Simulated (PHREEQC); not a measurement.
# Buffer: an equilibrium model

Solution (79 °C): 0.98 mmol/kgw NaHCO3, 1.9 mmol/kgw K2HPO4 and 0.27 mmol/kgw NaCl. Closed to the air; pH follows from the charge balance.

All values are PHREEQC results (ion-association model, wateq4f.dat), not measurements.

The pH is 8.35. The ionic strength is 0.00687 mol/kgw. The total alkalinity is 2.88 meq/kg.

```
species  molality  activity   log γ
-------  --------  --------  ------
K+        0.00379   0.00343  -0.043
HPO4-2    0.00181   0.00124  -0.166
Na+       0.00124   0.00113  -0.042
HCO3-    0.000947  0.000861  -0.041
Cl-      0.000270  0.000245  -0.043
H2PO4-    7.52e-5   6.84e-5  -0.041
OH-       5.81e-5   5.27e-5  -0.043
CO3-2     2.12e-5   1.45e-5  -0.164
KHPO4-    9.11e-6   8.28e-6  -0.041
CO2       8.25e-6   8.26e-6   0.001
NaCO3-    3.37e-6   3.07e-6  -0.041
NaHPO4-   2.99e-6   2.72e-6  -0.041
PO4-3     7.39e-7   3.13e-7  -0.373
NaHCO3    5.46e-7   5.47e-7   0.001
H+        4.84e-9   4.44e-9  -0.038
```

This is a speciation only: nothing precipitates in the calculation. Species that the database lacks are ignored. H3PO4, which wateq4f.dat lacks, is added to it with the constant of phreeqc.dat. At this temperature some constants are extrapolated from 25 °C, and those without enthalpy data are left unchanged.
